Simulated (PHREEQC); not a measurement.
Part of a PHREEQC output (ion-association model, wateq4f.dat) (species under 1e-09 mol/kgw left out):

```
Initial solution 1.

-----------------------------Solution composition------------------------------

	Elements           Molality       Moles

	K                 2.400e-01   2.400e-01
	N(5)              1.300e-02   1.300e-02
	P                 2.400e-01   2.400e-01

----------------------------Description of solution----------------------------

                                       pH  =   3.471      Charge balance
                                       pe  =   4.000
                        Activity of water  =   0.992
                 Ionic strength (mol/kgw)  =   2.406e-01
                       Mass of water (kg)  =   1.000e+00
                 Total alkalinity (eq/kg)  =  -1.300e-02
                       Temperature (°C)  =  75.00
                  Electrical balance (eq)  =   6.460e-14
 Percent error, 100*(Cat-|An|)/(Cat+|An|)  =   0.00
                               Iterations  =  10
                                  Total H  = 1.115054e+02
                                  Total O  = 5.650522e+01

----------------------------Distribution of species----------------------------

                                               Log       Log       Log    mole V
   Species          Molality    Activity  Molality  Activity     Gamma  cm³/mol

   H+              4.371e-04   3.383e-04    -3.359    -3.471    -0.111      0.00
   H2O             5.551e+01   9.916e-01     1.744    -0.004     0.000     18.48
K             2.400e-01
   K+              2.400e-01   1.616e-01    -0.620    -0.792    -0.172     (0)
   KHPO4-          1.669e-05   1.192e-05    -4.777    -4.924    -0.146     (0)
N(5)          1.300e-02
   NO3-            1.300e-02   8.490e-03    -1.886    -2.071    -0.185     (0)
P             2.400e-01
   H2PO4-          2.271e-01   1.622e-01    -0.644    -0.790    -0.146     (0)
   H3PO4           1.273e-02   1.346e-02    -1.895    -1.871     0.024     (0)
   HPO4-2          1.528e-04   3.783e-05    -3.816    -4.422    -0.606     (0)
   KHPO4-          1.669e-05   1.192e-05    -4.777    -4.924    -0.146     (0)

------------------------------Saturation indices-------------------------------

  Phase               SI** log IAP   log K(348 K,   1 atm)

  H2(g)           -14.94    -18.28   -3.34  H2
  H2O(g)           -0.41     -0.00    0.40  H2O
  O2(g)           -38.92    -42.02   -3.10  O2

**For a gas, SI = log10(fugacity). Fugacity = pressure * phi / 1 atm.
  For ideal gases, phi = 1.
```

### Question
What share of the P does its main species hold, and what mean charge does dissolved P carry?

### Answer
H2PO4- holds 95 % of the P; over all its species the charge per P is -0.95.

No solid was allowed to form. H3PO4, which wateq4f.dat lacks, is added to it with the constant of phreeqc.dat. At this temperature some constants are extrapolated from 25 °C, and those without enthalpy data are left unchanged. Rows of some solids may be left out of the saturation table. The pe isn't typed and stays at its default of 4, so the indices of metals, sulfur and redox gases mean little. Solids whose constants lack an enthalpy keep their 25 °C log K in the table.
